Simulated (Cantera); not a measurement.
What does this Cantera script print?

```python
import numpy as np
import cantera as ct

gas_names = [...]  # 123 gases of nasa_gas.yaml made of C, H, O, Si
cond_names = """
    C(gr) C6H6(L) C7H8(L) C8H18(L),n-octa H2O(s) H2O(L) Si(cr) Si(L) SiC(b) SiO2(Lqz) SiO2(hqz) SiO2(L)
""".split()


# ... load() reads the species with a 1 bar reference pressure and builds the phases ...
atoms = {
    'SiH4': {'Si': 1, 'H': 4},
    'CO2': {'C': 1, 'O': 2},
}
top_T = {'C(gr)': 4500, 'SiC(b)': 3050}  # K; cautious upper limits of use, not melting points


# ... equilibrate(T, P, feed) seeds the gas with the atoms and calls Mixture.equilibrate('TP', solver="vcs", rtol=1e-11, max_steps=5000) ...
results = []
P = 2200  # Pa
for T in [1148, 1198, 1248, 1298, 1348, 1398, 1448, 1498, 1548, 1598, 1648, 1698, 1748, 1798]:
    for m in [1.3, 1.7, 2.1, 2.7, 3.4, 4.3, 5.4, 6.9, 8.7, 11, 14, 17, 22]:
        feed = {'SiH4': 1, 'CO2': m}  # mol
        mix = equilibrate(T, P, feed)
        results.append((T, P, feed, dict(zip(mix.species_names, mix.species_moles))))

for T, P, feed, n in results:
    print(f"{T:7g} {feed['CO2']:10.4g}  " + (" + ".join(c for c in cond_names if n.get(c, 0) > 1e-12) or "gas only"))
```

Output:

```
   1148        1.3  C(gr) + SiO2(hqz)
   1148        1.7  C(gr) + SiO2(hqz)
   1148        2.1  SiO2(hqz)
   1148        2.7  SiO2(hqz)
   1148        3.4  SiO2(hqz)
   1148        4.3  SiO2(hqz)
   1148        5.4  SiO2(hqz)
   1148        6.9  SiO2(hqz)
   1148        8.7  SiO2(hqz)
   1148         11  SiO2(hqz)
   1148         14  SiO2(hqz)
   1148         17  SiO2(hqz)
   1148         22  SiO2(hqz)
   1198        1.3  C(gr) + SiO2(hqz)
   1198        1.7  C(gr) + SiO2(hqz)
   1198        2.1  SiO2(hqz)
   1198        2.7  SiO2(hqz)
   1198        3.4  SiO2(hqz)
   1198        4.3  SiO2(hqz)
   1198        5.4  SiO2(hqz)
   1198        6.9  SiO2(hqz)
   1198        8.7  SiO2(hqz)
   1198         11  SiO2(hqz)
   1198         14  SiO2(hqz)
   1198         17  SiO2(hqz)
   1198         22  SiO2(hqz)
   1248        1.3  C(gr) + SiO2(hqz)
   1248        1.7  C(gr) + SiO2(hqz)
   1248        2.1  SiO2(hqz)
   1248        2.7  SiO2(hqz)
   1248        3.4  SiO2(hqz)
   1248        4.3  SiO2(hqz)
   1248        5.4  SiO2(hqz)
   1248        6.9  SiO2(hqz)
   1248        8.7  SiO2(hqz)
   1248         11  SiO2(hqz)
   1248         14  SiO2(hqz)
   1248         17  SiO2(hqz)
   1248         22  SiO2(hqz)
   1298        1.3  C(gr) + SiO2(hqz)
   1298        1.7  C(gr) + SiO2(hqz)
   1298        2.1  SiO2(hqz)
   1298        2.7  SiO2(hqz)
   1298        3.4  SiO2(hqz)
   1298        4.3  SiO2(hqz)
   1298        5.4  SiO2(hqz)
   1298        6.9  SiO2(hqz)
   1298        8.7  SiO2(hqz)
   1298         11  SiO2(hqz)
   1298         14  SiO2(hqz)
   1298         17  SiO2(hqz)
   1298         22  SiO2(hqz)
   1348        1.3  C(gr) + SiO2(hqz)
   1348        1.7  C(gr) + SiO2(hqz)
   1348        2.1  SiO2(hqz)
   1348        2.7  SiO2(hqz)
   1348        3.4  SiO2(hqz)
   1348        4.3  SiO2(hqz)
   1348        5.4  SiO2(hqz)
   1348        6.9  SiO2(hqz)
   1348        8.7  SiO2(hqz)
   1348         11  SiO2(hqz)
   1348         14  SiO2(hqz)
   1348         17  SiO2(hqz)
   1348         22  SiO2(hqz)
   1398        1.3  C(gr) + SiO2(hqz)
   1398        1.7  C(gr) + SiO2(hqz)
   1398        2.1  SiO2(hqz)
   1398        2.7  SiO2(hqz)
   1398        3.4  SiO2(hqz)
   1398        4.3  SiO2(hqz)
   1398        5.4  SiO2(hqz)
   1398        6.9  SiO2(hqz)
   1398        8.7  SiO2(hqz)
   1398         11  SiO2(hqz)
   1398         14  SiO2(hqz)
   1398         17  SiO2(hqz)
   1398         22  SiO2(hqz)
   1448        1.3  SiC(b) + SiO2(hqz)
   1448        1.7  C(gr) + SiC(b) + SiO2(hqz)
   1448        2.1  SiO2(hqz)
   1448        2.7  SiO2(hqz)
   1448        3.4  SiO2(hqz)
   1448        4.3  SiO2(hqz)
   1448        5.4  SiO2(hqz)
   1448        6.9  SiO2(hqz)
   1448        8.7  SiO2(hqz)
   1448         11  SiO2(hqz)
   1448         14  SiO2(hqz)
   1448         17  SiO2(hqz)
   1448         22  SiO2(hqz)
   1498        1.3  SiC(b) + SiO2(hqz)
   1498        1.7  SiC(b) + SiO2(hqz)
   1498        2.1  SiO2(hqz)
   1498        2.7  SiO2(hqz)
   1498        3.4  SiO2(hqz)
   1498        4.3  SiO2(hqz)
   1498        5.4  SiO2(hqz)
   1498        6.9  SiO2(hqz)
   1498        8.7  SiO2(hqz)
   1498         11  SiO2(hqz)
   1498         14  SiO2(hqz)
   1498         17  SiO2(hqz)
   1498         22  SiO2(hqz)
   1548        1.3  SiC(b) + SiO2(hqz)
   1548        1.7  SiC(b) + SiO2(hqz)
   1548        2.1  SiO2(hqz)
   1548        2.7  SiO2(hqz)
   1548        3.4  SiO2(hqz)
   1548        4.3  SiO2(hqz)
   1548        5.4  SiO2(hqz)
   1548        6.9  SiO2(hqz)
   1548        8.7  SiO2(hqz)
   1548         11  SiO2(hqz)
   1548         14  SiO2(hqz)
   1548         17  SiO2(hqz)
   1548         22  SiO2(hqz)
   1598        1.3  SiC(b) + SiO2(hqz)
   1598        1.7  SiC(b) + SiO2(hqz)
   1598        2.1  SiO2(hqz)
   1598        2.7  SiO2(hqz)
   1598        3.4  SiO2(hqz)
   1598        4.3  SiO2(hqz)
   1598        5.4  SiO2(hqz)
   1598        6.9  SiO2(hqz)
   1598        8.7  SiO2(hqz)
   1598         11  SiO2(hqz)
   1598         14  SiO2(hqz)
   1598         17  SiO2(hqz)
   1598         22  SiO2(hqz)
   1648        1.3  SiC(b) + SiO2(hqz)
   1648        1.7  SiO2(hqz)
   1648        2.1  SiO2(hqz)
   1648        2.7  SiO2(hqz)
   1648        3.4  SiO2(hqz)
   1648        4.3  SiO2(hqz)
   1648        5.4  SiO2(hqz)
   1648        6.9  SiO2(hqz)
   1648        8.7  SiO2(hqz)
   1648         11  SiO2(hqz)
   1648         14  SiO2(hqz)
   1648         17  SiO2(hqz)
   1648         22  SiO2(hqz)
   1698        1.3  SiO2(L)
   1698        1.7  SiO2(L)
   1698        2.1  SiO2(L)
   1698        2.7  SiO2(L)
   1698        3.4  SiO2(L)
   1698        4.3  SiO2(L)
   1698        5.4  SiO2(L)
   1698        6.9  SiO2(L)
   1698        8.7  SiO2(L)
   1698         11  SiO2(L)
   1698         14  SiO2(L)
   1698         17  SiO2(L)
   1698         22  SiO2(L)
   1748        1.3  SiO2(L)
   1748        1.7  SiO2(L)
   1748        2.1  SiO2(L)
   1748        2.7  SiO2(L)
   1748        3.4  SiO2(L)
   1748        4.3  SiO2(L)
   1748        5.4  SiO2(L)
   1748        6.9  SiO2(L)
   1748        8.7  SiO2(L)
   1748         11  SiO2(L)
   1748         14  SiO2(L)
   1748         17  SiO2(L)
   1748         22  SiO2(L)
   1798        1.3  SiO2(L)
   1798        1.7  SiO2(L)
   1798        2.1  SiO2(L)
   1798        2.7  SiO2(L)
   1798        3.4  SiO2(L)
   1798        4.3  SiO2(L)
   1798        5.4  SiO2(L)
   1798        6.9  SiO2(L)
   1798        8.7  SiO2(L)
   1798         11  SiO2(L)
   1798         14  SiO2(L)
   1798         17  SiO2(L)
   1798         22  SiO2(L)
```

These are equilibrium values from Cantera (NASA tables, ideal gas, pure condensed phases), not measurements of a reactor. Mutual solubility and eutectic melting of coexisting phases are not modelled. The tables hold silica as quartz up to 1696 K and as liquid above; real silica turns to tridymite and cristobalite and melts near 1996 K.
